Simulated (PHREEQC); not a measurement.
Part of a PHREEQC output (ion-association model, phreeqc.dat) (species under 1e-09 mol/kgw left out):

```
Initial solution 1.

-----------------------------Solution composition------------------------------

	Elements           Molality       Moles

	Cl                3.000e-03   3.000e-03
	Fe(2)             1.500e-03   1.500e-03
	Na                6.500e-04   6.500e-04
	S(-2)             1.000e-03   1.000e-03

----------------------------Description of solution----------------------------

                                       pH  =   5.763      Charge balance
                                       pe  =   4.000
    Specific Conductance (µS/cm,  20°C)  = 325
                        Density (g/cm³)  =   0.99840
                               Volume (L)  =   1.00184
                        Activity of water  =   1.000
                 Ionic strength (mol/kgw)  =   4.199e-03
                       Mass of water (kg)  =   1.000e+00
                 Total alkalinity (eq/kg)  =   6.500e-04
                       Temperature (°C)  =  20.00
                  Electrical balance (eq)  =   6.575e-16
 Percent error, 100*(Cat-|An|)/(Cat+|An|)  =   0.00
                               Iterations  =   9
                                  Total H  = 1.110138e+02
                                  Total O  = 5.550622e+01

----------------------------Distribution of species----------------------------

                                               Log       Log       Log    mole V
   Species          Molality    Activity  Molality  Activity     Gamma  cm³/mol

   H+              1.837e-06   1.724e-06    -5.736    -5.763    -0.028      0.00
   OH-             4.258e-09   3.969e-09    -8.371    -8.401    -0.031     -4.30
   H2O             5.551e+01   9.999e-01     1.744    -0.000     0.000     18.05
Cl            3.000e-03
   Cl-             2.996e-03   2.794e-03    -2.523    -2.554    -0.030     17.94
   FeCl+           3.736e-06   3.486e-06    -5.428    -5.458    -0.030     (0)
Fe(2)         1.500e-03
   Fe+2            1.181e-03   9.038e-04    -2.928    -3.044    -0.116    -22.36
   Fe(HS)2         3.142e-04   3.145e-04    -3.503    -3.502     0.000     (0)
   FeCl+           3.736e-06   3.486e-06    -5.428    -5.458    -0.030     (0)
   Fe(HS)3-        7.253e-07   6.766e-07    -6.140    -6.170    -0.030     (0)
   FeOH+           1.213e-07   1.133e-07    -6.916    -6.946    -0.030     (0)
Na            6.500e-04
   Na+             6.500e-04   6.069e-04    -3.187    -3.217    -0.030     -1.71
S(-2)         1.000e-03
   H2S             3.483e-04   3.486e-04    -3.458    -3.458     0.000     37.14
   Fe(HS)2         3.142e-04   3.145e-04    -3.503    -3.502     0.000     (0)
   HS-             2.120e-05   1.976e-05    -4.674    -4.704    -0.031     20.38
   Fe(HS)3-        7.253e-07   6.766e-07    -6.140    -6.170    -0.030     (0)

------------------------------Saturation indices-------------------------------

  Phase               SI** log IAP   log K(293 K,   1 atm)

  FeS(ppt)          1.93     -1.98   -3.92  FeS
  H2(g)           -19.57    -22.65   -3.09  H2
  H2O(g)           -1.63     -0.00    1.63  H2O
  H2S(g)           -2.46    -10.47   -8.00  H2S
  Halite           -7.34     -5.77    1.57  NaCl
  Mackinawite       2.66     -1.98   -4.65  FeS
  O2(g)           -45.86    -48.71   -2.85  O2
  Pyrite           25.69      7.07  -18.62  FeS2
  Sulfur           11.07     16.07    5.00  S

**For a gas, SI = log10(fugacity). Fugacity = pressure * phi / 1 atm.
  For ideal gases, phi = 1.
```

What share of the S does its main species hold, and what mean charge does dissolved S carry?

Fe(HS)2 holds 63 % of the S; over all its species the charge per S is -0.02.

Precipitation was switched off in this run. Examples of supersaturated solids here: Mackinawite, FeS(ppt). Others may be too. Species that the database lacks are ignored. Rows of some solids may be left out of the saturation table. The pe isn't typed and stays at its default of 4, so the indices of metals, sulfur and redox gases mean little.
